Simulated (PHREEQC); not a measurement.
## Brine (model solution)

Make-up at 15 °C: 0.5 mol/kgw Na2SO4, 0.26 mol/kgw H3BO3 and 0.47 mol/kgw NaCl. Closed to the air; pH follows from the charge balance.

Computed with PHREEQC (Pitzer model, pitzer.dat).

Q: Give the saturation index SI = log(IAP/K) of Thenardite (Na2SO4), Halite (NaCl), Mirabilite (Na2SO4:10H2O), before anything precipitates. Which could form?

A: Thenardite -1.59; Halite -2.23; Mirabilite -0.30. All of them are undersaturated. (pH 4.67.)

In brines, pH and single-ion activities rest on the MacInnes convention.

A positive SI says that a solid can form, not how fast.
